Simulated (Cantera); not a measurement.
Cantera with NASA thermochemical tables; ideal gases at 1 bar, condensed phases pure. Values are per mole of reaction as written; species without (g) are pure solids or liquids, kept so even where they would boil at 1 bar. VN, VO: taken at fixed stoichiometry.

Problem. Between 725 and 1225 K, where is each reaction favourable under standard conditions?
- 2 V + 2 NO(g) = 2 VN + O2(g)
- 4 VO + NO2(g) = VN + 3 VO2(g)
- 3 V2O3 + 2 VN = N2O(g) + 8 VO

Solution. 
- 2 V + 2 NO(g) = 2 VN + O2(g): ΔG° is -473 kJ at 725 K and -378 kJ at 1225 K; it stays negative (K > 1). ΔH° is -607 kJ and ΔS° -187 J/K at 1225 K.
- 4 VO + NO2(g) = VN + 3 VO2(g): ΔG° is 473 kJ at 725 K and 288 kJ at 1225 K; it stays positive (K < 1). ΔH° is 718 kJ and ΔS° 351 J/K at 1225 K.
- 3 V2O3 + 2 VN = N2O(g) + 8 VO: ΔG° is 599 kJ at 725 K and 515 kJ at 1225 K; it stays positive (K < 1). ΔH° is 726 kJ and ΔS° 172 J/K at 1225 K.
